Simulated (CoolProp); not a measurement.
The fluid at 369.94 K and 0.469 MPa is compressed adiabatically to 1.24 MPa with isentropic efficiency 1. The same conditions are run with several fluids, on thermodynamics alone (safety and materials aside).

Values from CoolProp's reference Helmholtz-energy equation of state of each fluid (R114: Platzer 1990; n-butane: Bücker 2006; chloromethane (R40): Thol 2014; fluoroethane (R161): Wu 2012; R1234ze(E): Thol 2016). The equations of Platzer and Polt are older, rougher fits.

```csv
fluid,work (kJ/kg),final temperature (K),final density (kg/m³)
R114,16.0,399.2,77.1
n-butane,47.9,401.2,25.5
chloromethane (R40),61.7,440.4,18.1
fluoroethane (R161),62.9,416.4,18.4
R1234ze(E),25.2,401.3,47.5
```
